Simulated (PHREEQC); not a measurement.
Consider water at 26 °C with 0.031 mol CdSO4, 0.00037 mol NaOH and 0.0023 mol MnSO4 per kg of water. Closed to the air; pH follows from the charge balance.

The numbers come from PHREEQC with the ion-association model, wateq4f.dat.

Task: Give the saturation index SI = log(IAP/K) of Cd(OH)2 (Cd(OH)2), Pyrochroite (Mn(OH)2), before anything precipitates. Which could form?

Result: Cd(OH)2 +1.36; Pyrochroite -1.19. Supersaturated: Cd(OH)2. (pH 8.60.)

A positive SI says that a solid can form, not how fast.
